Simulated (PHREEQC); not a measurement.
Model water analysis in mg/L, 20 °C, pH 2.98, pe 9.4:

```tsv
constituent	mg/L
Na	157
K	16.6
Ca	762
Mg	247
Cl	853
S(6) as SO4	2080
Zn	0.955
Al	0.787
Mn(2)	13.5
```

Valence states are taken as typed.

Model: ion-association model, wateq4f.dat, run in PHREEQC.

Problem. Give the saturation index SI = log(IAP/K) of Mirabilite (Na2SO4:10H2O), Boehmite (AlOOH), Epsomite (MgSO4:7H2O), Halite (NaCl), Gypsum (CaSO4:2H2O), before anything precipitates. Which could form?

Solution. Mirabilite -5.51; Boehmite -5.96; Epsomite -2.65; Halite -5.57; Gypsum +0.03. Supersaturated: Gypsum. (pH 2.98.)
